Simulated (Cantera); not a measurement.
Input: 1 mol CCl4, 0.052 mol H2, held at 1575 °C and 3300 Pa.

Method: chemical equilibrium by Gibbs-energy minimisation in Cantera with the NASA 1993 tables (ideal gas, pure condensed phases). Candidate condensed phases: C, C6H6, C7H8, C8H18; 91 gas species. The numbers say what is thermodynamically allowed, not how fast it happens.

Base state: Cl 0.825, Cl2 0.145, HCl 0.0298, C2Cl2 3.33e-5 (mole fractions); condensed: C(graphite).

**Question.** What changes in the equilibrium state with this change: temperature from 1575 °C to 652 °C?

**Answer.** 
```json
[
 {"species": "Cl2", "before": "0.145", "after": "0.948"},
 {"species": "HCl", "before": "0.0298", "after": "0.0507"},
 {"species": "Cl", "before": "0.825", "after": "0.000620"},
 {"species": "C2Cl2", "before": "3.33e-5", "after": "<1e-9"},
 {"species": "CCl4", "before": "3.94e-8", "after": "0.000487"},
 {"species": "C(graphite), mol", "before": "1.000", "after": "0.999"}
]
```
Gases not in the tables: chlorinated aromatics.
